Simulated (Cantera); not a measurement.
Cantera run, input and output.

```python
import numpy as np
import cantera as ct

gas = ct.Solution("gri30.yaml")
gas.TPX = 1825, 17000, {'CH4': 8.9, 'CO2': 0.38}
reactor = ct.IdealGasConstPressureReactor(gas, energy="off", clone=False)
net = ct.ReactorNet([reactor])
net.rtol, net.atol = 1e-08, 1e-18
show = ['CH4', 'CO2', 'H2O2', 'HCO', 'CH2CO', 'C2H4', 'OH']
times = np.geomspace(2e-05, 100, 10)

steps = ct.SolutionArray(gas, extra=["t"])
rows = []
print(f"{'t/s':>10s}{'T/K':>9s}{'P/Pa':>11s}" + "".join(f"{s:>11s}" for s in show))
for t in times:
    while net.time < t:
        t_next = net.step()
        steps.append(gas.state, t=t_next)
    rows.append([np.interp(t, steps.t, y) for y in (steps.T, steps.P, *steps(*show).X.T)])
    print(f"{t:10.3e}{rows[-1][0]:9.1f}{rows[-1][1]:11.4g}" + "".join(f"{x:11.3e}" for x in rows[-1][2:]))
rate = np.gradient(steps.T, steps.t)
print("integrator steps:", len(steps.t))
if steps.T.max() > steps.T[0] + 200:
    print(f"time of steepest temperature rise: {steps.t[rate.argmax()]:.4e} s")
gas.TPX = 1825, 17000, {'CH4': 8.9, 'CO2': 0.38}
gas.equilibrate("TP")
print(f"equilibrium (TP): T = {gas.T:.1f} K  " + "  ".join(f"{s} {gas[s].X[0]:.3e}" for s in show))
```

Output:

```
       t/s      T/K       P/Pa        CH4        CO2       H2O2        HCO      CH2CO       C2H4         OH
 2.000e-05   1825.0    1.7e+04  9.575e-01  4.093e-02  2.278e-17  8.461e-12  1.530e-13  4.685e-06  3.183e-09
 1.110e-04   1825.0    1.7e+04  9.482e-01  4.080e-02  2.701e-17  4.031e-09  5.187e-11  8.434e-04  9.056e-09
 6.162e-04   1825.0    1.7e+04  7.627e-01  3.757e-02  3.451e-16  1.396e-07  7.626e-08  3.804e-02  1.307e-07
 3.420e-03   1825.0    1.7e+04  2.802e-01  2.262e-02  3.252e-15  4.034e-08  3.879e-06  1.022e-02  4.816e-07
 1.898e-02   1825.0    1.7e+04  6.498e-02  4.308e-03  2.096e-14  7.585e-09  1.118e-05  1.038e-03  1.316e-06
 1.054e-01   1825.0    1.7e+04  1.209e-02  1.351e-04  1.483e-14  3.225e-09  8.433e-06  5.758e-04  1.118e-06
 5.848e-01   1825.0    1.7e+04  4.023e-03  1.867e-05  1.523e-16  3.443e-09  8.495e-07  5.534e-04  1.133e-07
 3.246e+00   1825.0    1.7e+04  2.418e-03  5.624e-10  1.390e-25  3.527e-09  2.184e-08  5.523e-04  3.416e-12
 1.802e+01   1825.0    1.7e+04  2.418e-03  4.762e-10  1.008e-25  3.527e-09  2.184e-08  5.523e-04  2.908e-12
 1.000e+02   1825.0    1.7e+04  2.418e-03  4.762e-10  1.008e-25  3.527e-09  2.184e-08  5.523e-04  2.908e-12
integrator steps: 1797
equilibrium (TP): T = 1825.0 K  CH4 2.418e-03  CO2 4.768e-10  H2O2 1.010e-25  HCO 3.527e-09  CH2CO 2.184e-08  C2H4 5.523e-04  OH 2.912e-12
```

Detailed kinetics in Cantera: GRI-Mech 3.0 (53 species, 325 reactions). GRI-Mech 3.0 stops at C3 and has no aromatics, soot or wall deposition, so with more carbon than oxygen in the feed, carbon stays in small species such as C2H2 where larger ones or solid carbon would form.
